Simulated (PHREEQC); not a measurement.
PHREEQC input (ion-association model, wateq4f.dat):

```
SOLUTION 1
  temp 51
  units mmol/kgw
  pH 7 charge
  Cl 9.3
END
```

Output (species under 1e-12 mol/kgw left out):

```
Initial solution 1.

-----------------------------Solution composition------------------------------

	Elements           Molality       Moles

	Cl                9.300e-03   9.300e-03

----------------------------Description of solution----------------------------

                                       pH  =   2.072      Charge balance
                                       pe  =   4.000
                        Activity of water  =   1.000
                 Ionic strength (mol/kgw)  =   9.300e-03
                       Mass of water (kg)  =   1.000e+00
                 Total alkalinity (eq/kg)  =  -9.300e-03
                       Temperature (°C)  =  51.00
                  Electrical balance (eq)  =   9.219e-18
 Percent error, 100*(Cat-|An|)/(Cat+|An|)  =   0.00
                               Iterations  =  10
                                  Total H  = 1.110217e+02
                                  Total O  = 5.550622e+01

----------------------------Distribution of species----------------------------

                                               Log       Log       Log    mole V
   Species          Molality    Activity  Molality  Activity     Gamma  cm³/mol

   H+              9.300e-03   8.480e-03    -2.032    -2.072    -0.040      0.00
   OH-             7.382e-12   6.633e-12   -11.132   -11.178    -0.046     (0)
   H2O             5.551e+01   9.997e-01     1.744    -0.000     0.000     18.24
Cl            9.300e-03
   Cl-             9.300e-03   8.360e-03    -2.032    -2.078    -0.046     (0)

------------------------------Saturation indices-------------------------------

  Phase               SI** log IAP   log K(324 K,   1 atm)

  H2(g)           -12.14    -15.40   -3.25  H2
  H2O(g)           -0.89     -0.00    0.89  H2O
  O2(g)           -50.84    -53.87   -3.03  O2

**For a gas, SI = log10(fugacity). Fugacity = pressure * phi / 1 atm.
  For ideal gases, phi = 1.
```

Precipitation was switched off in this run. Constants without temperature data keep their 25 °C values here. Rows of some solids may be left out of the saturation table. The pe isn't typed and stays at its default of 4, so the indices of metals, sulfur and redox gases mean little. Solids whose constants lack an enthalpy keep their 25 °C log K in the table.
